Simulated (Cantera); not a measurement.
## Dilute partial oxidation

An isothermal, constant-pressure homogeneous reactor starts with 0.516 % C2H4, 0.238 % O2, 99.2 % N2, at 925 K and 16.0 bar.

Detailed kinetics in Cantera: GRI-Mech 3.0 (53 species, 325 reactions). GRI-Mech 3.0 was tuned for natural gas; its chemistry of ethylene as a main component is partial and can be far from experiment. GRI-Mech 3.0 stops at C3 and has no aromatics, soot or wall deposition, so with more carbon than oxygen in the feed, carbon stays in small species such as C2H2 where larger ones or solid carbon would form. The pressure lies above the range GRI-Mech 3.0 was tuned for (to about 10 atm). Below about 1000 K GRI-Mech 3.0 lacks low-temperature oxidation paths.

```tsv
t (s)	x C2H4	x O2	x H2	x CO	x C2H2	x O	x C2H6
1.00e-5	0.00516	0.00238	<1e-12	<1e-12	<1e-12	<1e-12	<1e-12
5.37e-5	0.00516	0.00238	<1e-12	<1e-12	<1e-12	<1e-12	<1e-12
0.000289	0.00516	0.00238	<1e-12	<1e-12	<1e-12	<1e-12	<1e-12
0.00155	0.00516	0.00238	3.65e-12	<1e-12	3.65e-12	<1e-12	<1e-12
0.00833	0.00516	0.00238	1.96e-11	<1e-12	1.96e-11	<1e-12	<1e-12
0.0447	0.00516	0.00238	1.05e-10	<1e-12	1.05e-10	<1e-12	<1e-12
0.240	0.00516	0.00238	5.66e-10	<1e-12	5.66e-10	<1e-12	<1e-12
1.29	0.00516	0.00238	3.04e-9	<1e-12	3.04e-9	<1e-12	<1e-12
6.93	0.00328	1.17e-8	0.000305	0.00220	4.88e-5	<1e-12	0.000115
37.2	0.00327	<1e-12	0.000344	0.00235	7.75e-5	<1e-12	0.000121
200	0.00321	<1e-12	0.000296	0.00255	0.000162	<1e-12	0.000138
```
x: mole fraction; the columns are a selection and need not sum to one.

Equilibrium at this temperature and pressure: C2H4 0.000112, O2 <1e-12, H2 0.000316, CO 0.00475, C2H2 6.99e-6, O <1e-12, C2H6 6.11e-6 (gas phase only).
